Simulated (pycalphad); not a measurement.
Effect of Ti content in Si-Ti

Computed with pycalphad from the COST 507 light-alloy database (1999), at 1 atm. These are 1990s assessments: newer ones move some temperatures and phases. Amounts are mole fractions of atoms.

```json
[
 {"alloy": "Si-35.78Ti (at.%)", "liquidus (K)": "?", "first solid": "?", "solidus (K)": "1747", "phases at 1000 K": "?"},
 {"alloy": "Si-47.7Ti (at.%)", "liquidus (K)": "2131", "first solid": "SI4TI5", "solidus (K)": "1747", "phases at 1000 K": "SITI 0.86, SI2TI 0.14"},
 {"alloy": "Si-71.55Ti (at.%)", "liquidus (K)": "2255", "first solid": "SI3TI5", "solidus (K)": "1613", "phases at 1000 K": "SITI3 0.72, SI3TI5 0.28"}
]
```

**Question.** Some entries are withheld; supply them.

**Answer.** 
- Si-35.78Ti (at.%), liquidus (K): 1751
- Si-35.78Ti (at.%), first solid: SI2TI
- Si-35.78Ti (at.%), phases at 1000 K: SI2TI 0.85, SITI 0.15

Database names, with the compositions (at.%) that they take in these runs: SI2TI: Si 67 Ti 33; SITI: Si 50 Ti 50; SI4TI5: Ti 56 Si 44; SI3TI5: Ti 63 Si 36; SITI3: Ti 75 Si 25.
